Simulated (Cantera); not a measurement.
Input (Python, Cantera):

```python
import numpy as np
import cantera as ct

gas = ct.Solution("gri30.yaml")
gas.TPX = 1123, 410000, {'C2H6': 0.0035, 'O2': 0.0049, 'N2': 1}
reactor = ct.IdealGasConstPressureReactor(gas, energy="off", clone=False)
net = ct.ReactorNet([reactor])
net.rtol, net.atol = 1e-08, 1e-18
show = ['C2H6', 'O2', 'NO2', 'HO2', 'H2']
times = np.geomspace(4e-05, 200, 14)

steps = ct.SolutionArray(gas, extra=["t"])
rows = []
print(f"{'t/s':>10s}{'T/K':>9s}{'P/Pa':>11s}" + "".join(f"{s:>11s}" for s in show))
for t in times:
    while net.time < t:
        t_next = net.step()
        steps.append(gas.state, t=t_next)
    rows.append([np.interp(t, steps.t, y) for y in (steps.T, steps.P, *steps(*show).X.T)])
    print(f"{t:10.3e}{rows[-1][0]:9.1f}{rows[-1][1]:11.4g}" + "".join(f"{x:11.3e}" for x in rows[-1][2:]))
rate = np.gradient(steps.T, steps.t)
print("integrator steps:", len(steps.t))
if steps.T.max() > steps.T[0] + 200:
    print(f"time of steepest temperature rise: {steps.t[rate.argmax()]:.4e} s")
gas.TPX = 1123, 410000, {'C2H6': 0.0035, 'O2': 0.0049, 'N2': 1}
gas.equilibrate("TP")
print(f"equilibrium (TP): T = {gas.T:.1f} K  " + "  ".join(f"{s} {gas[s].X[0]:.3e}" for s in show))
```

It prints:

```
       t/s      T/K       P/Pa       C2H6         O2        NO2        HO2         H2
 4.000e-05   1123.0    4.1e+05  3.471e-03  4.859e-03  3.435e-28  4.687e-10  7.272e-10
 1.310e-04   1123.0    4.1e+05  3.471e-03  4.859e-03  7.780e-25  9.661e-09  1.593e-08
 4.292e-04   1123.0    4.1e+05  3.470e-03  4.859e-03  1.154e-21  1.294e-07  2.334e-07
 1.406e-03   1123.0    4.1e+05  3.466e-03  4.857e-03  1.365e-18  1.136e-06  2.809e-06
 4.606e-03   1123.0    4.1e+05  3.421e-03  4.845e-03  6.297e-16  5.379e-06  3.057e-05
 1.509e-02   1123.0    4.1e+05  1.362e-03  3.961e-03  2.578e-12  1.275e-05  1.310e-03
 4.942e-02   1123.0    4.1e+05  4.822e-05  8.155e-04  1.006e-11  1.038e-06  3.142e-03
 1.619e-01   1123.0    4.1e+05  1.717e-05  2.044e-04  3.643e-12  1.623e-07  3.425e-03
 5.303e-01   1123.0    4.1e+05  6.817e-06  5.074e-05  1.075e-12  2.138e-08  3.547e-03
 1.737e+00   1123.0    4.1e+05  3.189e-06  1.263e-05  2.842e-13  2.210e-09  3.617e-03
 5.690e+00   1123.0    4.1e+05  1.887e-06  2.719e-06  5.621e-14  1.966e-10  3.665e-03
 1.864e+01   1123.0    4.1e+05  1.355e-06  2.631e-07  3.973e-15  1.116e-11  3.705e-03
 6.106e+01   1123.0    4.1e+05  1.217e-06  8.036e-10  4.926e-18  3.067e-14  3.746e-03
 2.000e+02   1123.0    4.1e+05  1.213e-06  1.181e-17  1.708e-22  6.978e-22  3.819e-03
integrator steps: 2187
equilibrium (TP): T = 1123.0 K  C2H6 2.608e-16  O2 5.083e-20  NO2 1.437e-24  HO2 1.088e-23  H2 8.618e-03
```

Detailed kinetics in Cantera: GRI-Mech 3.0 (53 species, 325 reactions).
